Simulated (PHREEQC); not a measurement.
Consider water at 25 °C with 0.0011 mol/kgw LiBr and 0.0035 mol/kgw H3BO3. It is in equilibrium with CO2 at log p = -3.5 (atm). Otherwise closed; pH follows from the charge balance.

Model: ion-association model, wateq4f.dat, run in PHREEQC.

Each row changes one thing in this solution. No solid was allowed to form.

```json
[
 {"case": "as made", "pH": "5.58", "ionic strength (mol/kgw)": "0.00110", "HCO3- (mol/kgw)": "1.90e-6", "H2BO3- (mol/kgw)": "8.01e-7", "CO3-2 (mol/kgw)": "3.81e-11"},
 {"case": "LiBr from 0.0011 to 0.00165 mol/kgw", "pH": "5.58", "ionic strength (mol/kgw)": "0.00165", "HCO3- (mol/kgw)": "1.92e-6", "H2BO3- (mol/kgw)": "8.07e-7", "CO3-2 (mol/kgw)": "3.93e-11"},
 {"case": "LiBr left out", "pH": "5.58", "ionic strength (mol/kgw)": "2.61e-6", "HCO3- (mol/kgw)": "1.84e-6", "H2BO3- (mol/kgw)": "7.73e-7", "CO3-2 (mol/kgw)": "3.32e-11"},
 {"case": "H3BO3 from 0.0035 to 0.00175 mol/kgw", "pH": "5.62", "ionic strength (mol/kgw)": "0.00110", "HCO3- (mol/kgw)": "2.06e-6", "H2BO3- (mol/kgw)": "4.34e-7", "CO3-2 (mol/kgw)": "4.48e-11"},
 {"case": "H3BO3 replaced by Na2B4O7 at the same molality", "pH": "8.76", "ionic strength (mol/kgw)": "0.00819", "HCO3- (mol/kgw)": "0.00301", "H2BO3- (mol/kgw)": "0.00374", "CO3-2 (mol/kgw)": "0.000107"},
 {"case": "LiBr replaced by LiI at the same molality", "pH": "5.58", "ionic strength (mol/kgw)": "0.00110", "HCO3- (mol/kgw)": "1.90e-6", "H2BO3- (mol/kgw)": "8.01e-7", "CO3-2 (mol/kgw)": "3.81e-11"}
]
```

Complexes and solids missing from the database can't appear.
